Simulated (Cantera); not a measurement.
A Cantera script and its output.

```python
import numpy as np
import cantera as ct

gas = ct.Solution("gri30.yaml")
gas.TPX = 1050, 1000000, {'C2H6': 0.013, 'O2': 0.01, 'N2': 1}
reactor = ct.IdealGasConstPressureReactor(gas, energy="off", clone=False)
net = ct.ReactorNet([reactor])
net.rtol, net.atol = 1e-08, 1e-18
show = ['C2H6', 'O2', 'HCN', 'H2', 'CH2O', 'OH', 'NO']
times = np.geomspace(8e-06, 4, 14)

steps = ct.SolutionArray(gas, extra=["t"])
rows = []
print(f"{'t/s':>10s}{'T/K':>9s}{'P/Pa':>11s}" + "".join(f"{s:>11s}" for s in show))
for t in times:
    while net.time < t:
        t_next = net.step()
        steps.append(gas.state, t=t_next)
    rows.append([np.interp(t, steps.t, y) for y in (steps.T, steps.P, *steps(*show).X.T)])
    print(f"{t:10.3e}{rows[-1][0]:9.1f}{rows[-1][1]:11.4g}" + "".join(f"{x:11.3e}" for x in rows[-1][2:]))
rate = np.gradient(steps.T, steps.t)
print("integrator steps:", len(steps.t))
if steps.T.max() > steps.T[0] + 200:
    print(f"time of steepest temperature rise: {steps.t[rate.argmax()]:.4e} s")
gas.TPX = 1050, 1000000, {'C2H6': 0.013, 'O2': 0.01, 'N2': 1}
gas.equilibrate("TP")
print(f"equilibrium (TP): T = {gas.T:.1f} K  " + "  ".join(f"{s} {gas[s].X[0]:.3e}" for s in show))
```

It prints:

```
       t/s      T/K       P/Pa       C2H6         O2        HCN         H2       CH2O         OH         NO
 8.000e-06   1050.0      1e+06  1.271e-02  9.775e-03  8.688e-27  7.631e-12  1.323e-12  5.306e-14  2.499e-25
 2.195e-05   1050.0      1e+06  1.271e-02  9.775e-03  6.251e-26  8.426e-11  9.539e-12  1.621e-13  2.892e-24
 6.024e-05   1050.0      1e+06  1.271e-02  9.775e-03  4.177e-25  7.601e-10  6.535e-11  4.230e-13  2.816e-23
 1.653e-04   1050.0      1e+06  1.271e-02  9.775e-03  2.366e-24  4.872e-09  4.358e-10  9.427e-13  2.079e-22
 4.535e-04   1050.0      1e+06  1.271e-02  9.775e-03  9.968e-24  2.244e-08  2.966e-09  2.018e-12  1.120e-21
 1.245e-03   1050.0      1e+06  1.271e-02  9.775e-03  3.271e-23  8.789e-08  1.951e-08  5.798e-12  6.058e-21
 3.415e-03   1050.0      1e+06  1.271e-02  9.774e-03  1.212e-22  3.894e-07  1.195e-07  2.821e-11  7.617e-20
 9.371e-03   1050.0      1e+06  1.270e-02  9.770e-03  1.301e-21  2.390e-06  6.296e-07  1.554e-10  1.653e-18
 2.571e-02   1050.0      1e+06  1.261e-02  9.732e-03  4.237e-20  2.141e-05  2.636e-06  8.597e-10  2.638e-17
 7.056e-02   1050.0      1e+06  1.059e-02  8.831e-03  4.422e-17  4.059e-04  1.893e-05  1.563e-08  2.263e-15
 1.936e-01   1050.0      1e+06  1.127e-03  1.183e-05  1.875e-11  4.924e-03  5.614e-05  8.283e-11  5.066e-12
 5.312e-01   1050.0      1e+06  9.178e-04  7.252e-07  1.912e-11  5.109e-03  1.131e-05  2.921e-11  3.405e-12
 1.458e+00   1050.0      1e+06  6.846e-04  3.582e-09  1.948e-11  5.296e-03  7.912e-07  2.314e-11  2.720e-12
 4.000e+00   1050.0      1e+06  5.145e-04  2.173e-14  1.967e-11  5.479e-03  4.015e-08  1.929e-11  3.718e-12
integrator steps: 2542
equilibrium (TP): T = 1050.0 K  C2H6 3.494e-07  O2 6.094e-26  HCN 4.420e-05  H2 2.543e-02  CH2O 2.544e-09  OH 2.819e-15  NO 3.141e-17
```

Computed with Cantera and GRI-Mech 3.0 (53 species, 325 reactions).
